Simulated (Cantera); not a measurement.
Source: NASA polynomial tables (part measured, part estimated), evaluated in Cantera. Values are per mole of reaction as written; species without (g) are pure solids or liquids, kept so even where they would boil at 1 bar.

6 Na + 2 O3(g) + 3 CO(g) → 3 Na2CO3

```tsv
T (K)	ΔH° (kJ)	ΔS° (J/K)	ΔG° (kJ)	log10 K	condensed phases
300	___	___	___	___	Na(s), Na2CO3(s)
1175	-3176.8	-807.5	-2228.0	99.04	Na(l), Na2CO3(l)
1225	-3167.9	-800.1	-2187.8	93.29	Na(l), Na2CO3(l)
1275	-3159.1	-793.1	-2148.0	88.00	Na(l), Na2CO3(l)
1325	___	___	___	___	Na(l), Na2CO3(l)
1375	-3142.1	-780.2	-2069.3	78.61	Na(l), Na2CO3(l)
1425	-3133.9	-774.3	-2030.5	74.43	Na(l), Na2CO3(l)
```

Q: What belongs in the gaps?

A: 
- 300, ΔH° (kJ): -3344.4
- 300, ΔS° (J/K): -962.4
- 300, ΔG° (kJ): -3055.7
- 300, log10 K: 532.02
- 1325, ΔH° (kJ): -3150.5
- 1325, ΔS° (J/K): -786.4
- 1325, ΔG° (kJ): -2108.5
- 1325, log10 K: 83.12
